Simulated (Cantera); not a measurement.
A perfectly stirred reactor is fed with C₂H₆ : O₂ : N₂ = 1 : 2.5 : 12.2 (molar parts), at 6.71 atm; it is adiabatic with a 625 K inlet, and is followed from long to short residence time, starting on the burning branch (τ in s: 0.37, 0.14, 0.052, 0.02, 0.0074, 0.0028, 0.0011, 0.0004, 0.00015, 5.7e-05, 2.1e-05, 8.1e-06).

Computed with Cantera and GRI-Mech 3.0 (53 species, 325 reactions).

What does this change do: inlet temperature 625 to 698 K?


| quantity | before | after |
|---|---|---|
| blow-out, bracketed by the residence times tried | burning at 0.150 ms, out at 57.0 µs | burning at 0.150 ms, out at 57.0 µs |
| x(C₂H₆) at τ = 0.370 s | 1.15e-7 | 7.26e-8 |
| x(O₂) at τ = 0.370 s | 1.74e-5 | 1.22e-5 |
| x(C₂H₂) at τ = 0.370 s | 3.23e-5 | 1.55e-5 |
| x(H) at τ = 0.370 s | 0.000217 | 0.000306 |
| x(H₂O) at τ = 0.370 s | 0.130 | 0.131 |
| x(C₂H₆) at τ = 1.10 ms | 3.33e-5 | 2.05e-5 |
| x(O₂) at τ = 1.10 ms | 0.00212 | 0.00151 |
| x(C₂H₂) at τ = 1.10 ms | 0.00195 | 0.00129 |
| x(H) at τ = 1.10 ms | 0.000548 | 0.000746 |
| x(H₂O) at τ = 1.10 ms | 0.132 | 0.132 |

What does this change do: pressure from 6.71 atm to 0.444 atm?


| quantity | before | after |
|---|---|---|
| blow-out, bracketed by the residence times tried | burning at 0.150 ms, out at 57.0 µs | burning at 0.400 ms, out at 0.150 ms |
| x(C₂H₆) at τ = 0.370 s | 1.15e-7 | 3.41e-7 |
| x(O₂) at τ = 0.370 s | 1.74e-5 | 6.18e-5 |
| x(C₂H₂) at τ = 0.370 s | 3.23e-5 | 1.21e-5 |
| x(H) at τ = 0.370 s | 0.000217 | 0.00235 |
| x(H₂O) at τ = 0.370 s | 0.130 | 0.129 |
| x(C₂H₆) at τ = 1.10 ms | 3.33e-5 | 6.66e-5 |
| x(O₂) at τ = 1.10 ms | 0.00212 | 0.00344 |
| x(C₂H₂) at τ = 1.10 ms | 0.00195 | 0.000387 |
| x(H) at τ = 1.10 ms | 0.000548 | 0.00647 |
| x(H₂O) at τ = 1.10 ms | 0.132 | 0.125 |
